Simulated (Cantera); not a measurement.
An isothermal, constant-pressure homogeneous reactor starts with C2H6 : O2 : N2 = 0.026 : 0.053 : 1 (molar parts), equivalence ratio 1.7, at 1073 K and 10.0 bar.

Model: GRI-Mech 3.0 (53 species, 325 reactions), integrated in Cantera. The temperature is held fixed by assumption; the heat of reaction is taken as removed at once.

x: mole fraction; the columns are a selection and need not sum to one.

```json
[
 {"t (s)": "6.00e-5", "x C2H6": "0.0241", "x O2": "0.0491", "x CH2CO": "<1e-12", "x NO2": "<1e-12", "x HCO": "<1e-12", "x N2O": "<1e-12"},
 {"t (s)": "0.000344", "x C2H6": "0.0241", "x O2": "0.0491", "x CH2CO": "<1e-12", "x NO2": "<1e-12", "x HCO": "<1e-12", "x N2O": "<1e-12"},
 {"t (s)": "0.00197", "x C2H6": "0.0241", "x O2": "0.0491", "x CH2CO": "3.08e-11", "x NO2": "<1e-12", "x HCO": "<1e-12", "x N2O": "2.18e-11"},
 {"t (s)": "0.0113", "x C2H6": "0.0240", "x O2": "0.0490", "x CH2CO": "___", "x NO2": "<1e-12", "x HCO": "2.33e-12", "x N2O": "5.48e-10"},
 {"t (s)": "0.0648", "x C2H6": "0.000250", "x O2": "0.000375", "x CH2CO": "0.000445", "x NO2": "6.77e-12", "x HCO": "2.48e-9", "x N2O": "2.43e-8"},
 {"t (s)": "0.372", "x C2H6": "0.000201", "x O2": "5.79e-6", "x CH2CO": "0.000120", "x NO2": "<1e-12", "x HCO": "4.46e-11", "x N2O": "2.30e-8"},
 {"t (s)": "2.13", "x C2H6": "0.000176", "x O2": "1.64e-8", "x CH2CO": "1.34e-5", "x NO2": "<1e-12", "x HCO": "2.29e-11", "x N2O": "1.69e-8"},
 {"t (s)": "12.2", "x C2H6": "0.000178", "x O2": "<1e-12", "x CH2CO": "7.59e-8", "x NO2": "<1e-12", "x HCO": "2.23e-11", "x N2O": "3.06e-9"},
 {"t (s)": "70.0", "x C2H6": "___", "x O2": "<1e-12", "x CH2CO": "___", "x NO2": "<1e-12", "x HCO": "2.11e-11", "x N2O": "<1e-12"}
]
```

Complete the blanks.


- 0.0113, x CH2CO: 3.23e-8
- 70.0, x C2H6: 0.000204
- 70.0, x CH2CO: 4.04e-8
